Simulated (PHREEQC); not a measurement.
NaOH is added in steps, without added water, to 1 kg of water holding 0.17 mol AgNO3, 0.00011 mol KNO3 and 0.0047 mol Cu(NO3)2, at 7 °C. Oxygen is held at 0.21 atm. CO2 from the air is kept out. No solid was allowed to form.

Base run: PHREEQC, ion-association model, wateq4f.dat. Each further column changes one thing. The table gives pH.

```json
[
 {"NaOH added (mol)": "0", "base": "5.20", "AgNO3 from 0.17 to 0.187 mol/kgw": "5.21", "0.0018 mol/kgw CO2 added": "4.47", "solids may form": "5.20"},
 {"NaOH added (mol)": "0.02375", "base": "11.00", "AgNO3 from 0.17 to 0.187 mol/kgw": "10.97", "0.0018 mol/kgw CO2 added": "10.90", "solids may form": "[?]"},
 {"NaOH added (mol)": "0.0475", "base": "11.37", "AgNO3 from 0.17 to 0.187 mol/kgw": "11.34", "0.0018 mol/kgw CO2 added": "11.34", "solids may form": "7.56"},
 {"NaOH added (mol)": "0.07125", "base": "11.55", "AgNO3 from 0.17 to 0.187 mol/kgw": "11.52", "0.0018 mol/kgw CO2 added": "11.53", "solids may form": "[?]"},
 {"NaOH added (mol)": "0.095", "base": "11.68", "AgNO3 from 0.17 to 0.187 mol/kgw": "11.65", "0.0018 mol/kgw CO2 added": "[?]", "solids may form": "7.75"},
 {"NaOH added (mol)": "0.1187", "base": "11.78", "AgNO3 from 0.17 to 0.187 mol/kgw": "11.75", "0.0018 mol/kgw CO2 added": "11.77", "solids may form": "7.89"},
 {"NaOH added (mol)": "0.1425", "base": "11.87", "AgNO3 from 0.17 to 0.187 mol/kgw": "11.83", "0.0018 mol/kgw CO2 added": "11.86", "solids may form": "8.11"},
 {"NaOH added (mol)": "0.1663", "base": "11.96", "AgNO3 from 0.17 to 0.187 mol/kgw": "11.91", "0.0018 mol/kgw CO2 added": "[?]", "solids may form": "8.56"},
 {"NaOH added (mol)": "0.19", "base": "12.04", "AgNO3 from 0.17 to 0.187 mol/kgw": "11.98", "0.0018 mol/kgw CO2 added": "[?]", "solids may form": "[?]"}
]
```

What belongs in the gaps?


- 0.02375, solids may form: 7.48
- 0.07125, solids may form: 7.64
- 0.095, 0.0018 mol/kgw CO2 added: 11.66
- 0.1663, 0.0018 mol/kgw CO2 added: 11.94
- 0.19, 0.0018 mol/kgw CO2 added: 12.02
- 0.19, solids may form: 12.53

In at least one series the solution becomes supersaturated in solids that the run did not let form, among them Tenorite, Cu2(OH)3NO3, Ag2O. Away from 25 °C the constants follow the database's enthalpies or fits; those with neither stay at their 25 °C values. The database's constant for dissolved Cu(OH)2 is higher than later reviews accept. Solids allowed in the column 'solids may form': Tenorite, Cu2(OH)3NO3, Ag2O.
